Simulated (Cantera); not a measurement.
Source: NASA polynomial tables (part measured, part estimated), evaluated in Cantera. Values are per mole of reaction as written; species without (g) are pure solids or liquids, kept so even where they would boil at 1 bar.

3 Ti4O7 = 12 Ti + 7 O3(g)

```tsv
T (K)	ΔH° (kJ)	ΔS° (J/K)	ΔG° (kJ)	log10 K	condensed phases
300	11206.3	1445.1	10772.7	-1875.66	Ti4O7(s), Ti(α)
1473	11119.7	1314.4	9183.5	-325.65	Ti4O7(s), Ti(β)
1498	11116.7	1312.4	9150.7	-319.07	Ti4O7(s), Ti(β)
1523	(withheld)	(withheld)	(withheld)	(withheld)	Ti4O7(s), Ti(β)
1548	11111.0	1308.7	9085.2	-306.56	Ti4O7(s), Ti(β)
1573	(withheld)	(withheld)	(withheld)	(withheld)	Ti4O7(s), Ti(β)
```

What belongs in the gaps?


- 1523, ΔH° (kJ): 11113.7
- 1523, ΔS° (J/K): 1310.5
- 1523, ΔG° (kJ): 9117.9
- 1523, log10 K: -312.71
- 1573, ΔH° (kJ): 11108.4
- 1573, ΔS° (J/K): 1307.0
- 1573, ΔG° (kJ): 9052.5
- 1573, log10 K: -300.60
